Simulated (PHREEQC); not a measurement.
PHREEQC input (ion-association model, phreeqc.dat):

```
SOLUTION 1
  temp 25
  units mol/kgw
  pH 7 charge
  P 0.24
  Na 0.24
  K 0.0023
END
```

Output (species under 1e-10 mol/kgw left out):

```
Initial solution 1.

-----------------------------Solution composition------------------------------

	Elements           Molality       Moles

	K                 2.300e-03   2.300e-03
	Na                2.400e-01   2.400e-01
	P                 2.400e-01   2.400e-01

----------------------------Description of solution----------------------------

                                       pH  =   4.790      Charge balance
                                       pe  =   4.000
    Specific Conductance (µS/cm,  25°C)  = 15366
                        Density (g/cm³)  =   1.01782
                               Volume (L)  =   1.01087
                        Activity of water  =   0.992
                 Ionic strength (mol/kgw)  =   2.444e-01
                       Mass of water (kg)  =   1.000e+00
                 Total alkalinity (eq/kg)  =   2.300e-03
                       Temperature (°C)  =  25.00
                  Electrical balance (eq)  =   5.324e-14
 Percent error, 100*(Cat-|An|)/(Cat+|An|)  =   0.00
                               Iterations  =  12
                                  Total H  = 1.114901e+02
                                  Total O  = 5.646622e+01

----------------------------Distribution of species----------------------------

                                               Log       Log       Log    mole V
   Species          Molality    Activity  Molality  Activity     Gamma  cm³/mol

   H+              2.054e-05   1.622e-05    -4.687    -4.790    -0.102      0.00
   OH-             8.961e-10   6.188e-10    -9.048    -9.208    -0.161     -3.41
   H2O             5.551e+01   9.918e-01     1.744    -0.004     0.000     18.07
K             2.300e-03
   K+              2.297e-03   1.600e-03    -2.639    -2.796    -0.157      9.38
   KHPO4-          2.828e-06   2.076e-06    -5.548    -5.683    -0.134     38.82
Na            2.400e-01
   Na+             2.397e-01   1.770e-01    -0.620    -0.752    -0.132     -0.88
   NaHPO4-         3.130e-04   2.297e-04    -3.505    -3.639    -0.134     51.00
P             2.400e-01
   H2PO4-          2.369e-01   1.739e-01    -0.625    -0.760    -0.134     33.92
   HPO4-2          2.397e-03   6.654e-04    -2.620    -3.177    -0.557      8.46
   H3PO4           3.925e-04   4.153e-04    -3.406    -3.382     0.024     47.41
   NaHPO4-         3.130e-04   2.297e-04    -3.505    -3.639    -0.134     51.00
   KHPO4-          2.828e-06   2.076e-06    -5.548    -5.683    -0.134     38.82
   PO4-3           4.392e-10   1.849e-11    -9.357   -10.733    -1.376    -19.55

------------------------------Saturation indices-------------------------------

  Phase               SI** log IAP   log K(298 K,   1 atm)

  H2(g)           -17.63    -20.73   -3.10  H2
  H2O(g)           -1.51     -0.00    1.50  H2O
  O2(g)           -48.04    -50.93   -2.89  O2

**For a gas, SI = log10(fugacity). Fugacity = pressure * phi / 1 atm.
  For ideal gases, phi = 1.
```

Precipitation was switched off in this run. Complexes and solids missing from the database can't appear. Rows of some solids may be left out of the saturation table. The pe isn't typed and stays at its default of 4, so the indices of metals, sulfur and redox gases mean little.
